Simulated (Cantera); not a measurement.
A closed system holds: 1 mol SiC, 2.9 mol CO₂, 960 mol N₂, at 10000 Pa.

These are equilibrium values from Cantera (NASA tables, ideal gas, pure condensed phases), not measurements of a reactor. Candidate condensed phases: C, Si, SiC, SiO₂, Si₂N₂O, Si₃N₄; 34 gas species. The tables hold silica as quartz up to 1696 K and as liquid above; real silica turns to tridymite and cristobalite and melts near 1996 K. The numbers say what is thermodynamically allowed, not how fast it happens.

Problem. At 1627 °C, list the 4 most abundant gas species with their mole fractions, and the condensed phases.

Solution. N₂ 0.996, CO 0.00374, SiO 0.000408, CO₂ 0.000302. Condensed: SiO₂(condensed).
